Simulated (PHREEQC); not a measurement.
Na2CO3 is added in steps, without added water, to 1 kg of water holding 0.00074 mol/kgw H3AsO3, at 20 °C. No oxygen is let in. The system is closed to CO2. Precipitation was switched off in this run.

Base run: PHREEQC, ion-association model, wateq4f.dat. Each further column changes one thing. The table gives pH.

| Na2CO3 added (mol) | base | temperature from 20 to 5 °C | diluted 5-fold with water | solids may form |
|---|---|---|---|---|
| 0 | 6.18 | 6.31 | 6.52 | 6.18 |
| 8.625e-05 | 8.34 | 8.60 | 9.18 | 8.34 |
| 0.0001725 | 8.69 | 8.95 | 9.67 | 8.69 |
| 0.0002587 | 8.91 | 9.18 | 9.94 | 8.91 |
| 0.000345 | 9.10 | 9.36 | 10.10 | 9.10 |
| 0.0004312 | 9.25 | 9.52 | 10.20 | 9.25 |
| 0.0005175 | 9.40 | 9.66 | 10.28 | 9.40 |
| 0.0006038 | 9.52 | 9.79 | 10.34 | 9.52 |
| 0.00069 | 9.64 | 9.90 | 10.39 | 9.64 |

 Away from 25 °C the constants follow the database's enthalpies or fits; those with neither stay at their 25 °C values. Solids allowed in the column 'solids may form': Arsenolite, Nahcolite, Natron.
